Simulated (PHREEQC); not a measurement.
Consider water at 25 °C with 1.3 mmol/kgw Cu(BF4)2 and 14 mmol/kgw NaCl. Closed to the air; pH follows from the charge balance.

Computed with PHREEQC (ion-association model, wateq4f.dat).

Problem. Give the saturation index SI = log(IAP/K) of CuF2:2H2O (CuF2:2H2O), Tenorite (CuO), Halite (NaCl), Cu(OH)2 (Cu(OH)2), before anything precipitates. Which could form?

Solution. CuF2:2H2O -4.12; Tenorite -4.66; Halite -5.41; Cu(OH)2 -5.69. All of them are undersaturated. (pH 3.04.)

Real BF4- forms and hydrolyses slowly; the run takes it at equilibrium.
